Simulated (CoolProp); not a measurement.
CF3OCH3 (HFE-143m) along the isotherm 394.2 K: density (kg/m³) from the reference equation and from simpler models built on Tc = 377.9 K, pc = 3645 kPa, ω = 0.289; each cubic takes its own stable root.

The numbers come from the reference Helmholtz-energy equation of state, Akasaka 2012 in CoolProp.

```json
[
 {"p (kPa)": "456", "phase": "gas", "reference": "14.51"},
 {"p (kPa)": "911", "phase": "gas", "reference": "30.33"},
 {"p (kPa)": "1370", "phase": "gas", "reference": "47.99"},
 {"p (kPa)": "1820", "phase": "gas", "reference": "67.40"},
 {"p (kPa)": "2280", "phase": "gas", "reference": "90.09"},
 {"p (kPa)": "2730", "phase": "gas", "reference": "116.2"},
 {"p (kPa)": "3190", "phase": "gas", "reference": "148.8"},
 {"p (kPa)": "3640", "phase": "gas", "reference": "190.3"},
 {"p (kPa)": "4100", "phase": "supercritical", "reference": "252.1"},
 {"p (kPa)": "4560", "phase": "supercritical", "reference": "358.5"},
 {"p (kPa)": "5010", "phase": "supercritical", "reference": "502.0"},
 {"p (kPa)": "5470", "phase": "supercritical", "reference": "596.1"}
]
```

### Question
How far does each simpler model (ideal gas, Redlich-Kwong, Peng-Robinson) lie from the reference over these 12 states: mean and median of the absolute difference, and the worst?

### Answer
- ideal gas: mean 35.3 %, median 31.4 %, worst -72.0 % at 394.2 K and 5470 kPa
- Redlich-Kwong: mean 3.2 %, median 1.2 %, worst -16.8 % at 394.2 K and 5470 kPa
- Peng-Robinson: mean 3.4 %, median 0.4 %, worst -15.8 % at 394.2 K and 5470 kPa
